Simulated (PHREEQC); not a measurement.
## Buffer: an equilibrium model

Consider water at 65 °C with 2 mmol/kgw KHCO3, 19 mmol/kgw K2HPO4 and 4.4 mmol/kgw NaCl. Closed to the air; pH follows from the charge balance.

Model: ion-association model, phreeqc.dat, run in PHREEQC.

This is a speciation only: nothing precipitates in the calculation.

**Question.** Predict the pH, density, ionic strength.

**Answer.** pH 8.69; density 0.984 g/cm³; ionic strength 0.0621 mol/kgw.

**Question.** In which forms is P present?

**Answer.** HPO4-2 95 %, KHPO4- 2.9 %, H2PO4- 1.3 % of the P.

Away from 25 °C the constants follow the database's enthalpies or fits; those with neither stay at their 25 °C values.
